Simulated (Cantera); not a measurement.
A perfectly stirred reactor is fed with C2H6 : O2 : N2 = 0.0086 : 0.037 : 1 (molar parts), equivalence ratio 0.81, at 85000 Pa; it is held at 975 K, and followed from long to short residence time.

Computed with Cantera and GRI-Mech 3.0 (53 species, 325 reactions). The temperature is held fixed by assumption; the heat of reaction is taken as removed at once.

Question: What does this change do: temperature 975 to 1200 K?

Answer: 
```json
[
 {"quantity": "x(C2H6) at τ = 1.90 s", "before": "0.000181", "after": "1.50e-6"},
 {"quantity": "x(O2) at τ = 1.90 s", "before": "0.0121", "after": "0.00665"},
 {"quantity": "x(HO2) at τ = 1.90 s", "before": "1.23e-5", "after": "9.83e-7"},
 {"quantity": "x(NO) at τ = 1.90 s", "before": "3.16e-11", "after": "3.67e-7"},
 {"quantity": "x(CH3) at τ = 1.90 s", "before": "4.49e-7", "after": "1.67e-7"},
 {"quantity": "x(C2H6) at τ = 44.0 ms", "before": "0.00822", "after": "1.96e-5"},
 {"quantity": "x(O2) at τ = 44.0 ms", "before": "0.0354", "after": "0.00775"},
 {"quantity": "x(HO2) at τ = 44.0 ms", "before": "2.14e-7", "after": "3.56e-6"},
 {"quantity": "x(NO) at τ = 44.0 ms", "before": "<1e-12", "after": "5.41e-7"},
 {"quantity": "x(CH3) at τ = 44.0 ms", "before": "9.73e-9", "after": "4.84e-6"}
]
```

Question: What does this change do: pressure from 85000 Pa to 500000 Pa?

Answer: 
| quantity | before | after |
|---|---|---|
| x(C2H6) at τ = 1.90 s | 0.000181 | 0.000100 |
| x(O2) at τ = 1.90 s | 0.0121 | 0.00967 |
| x(HO2) at τ = 1.90 s | 1.23e-5 | 8.59e-6 |
| x(NO) at τ = 1.90 s | 3.16e-11 | 1.30e-11 |
| x(CH3) at τ = 1.90 s | 4.49e-7 | 5.95e-8 |
| x(C2H6) at τ = 44.0 ms | 0.00822 | 0.00200 |
| x(O2) at τ = 44.0 ms | 0.0354 | 0.0267 |
| x(HO2) at τ = 44.0 ms | 2.14e-7 | 3.85e-5 |
| x(NO) at τ = 44.0 ms | <1e-12 | <1e-12 |
| x(CH3) at τ = 44.0 ms | 9.73e-9 | 1.55e-7 |
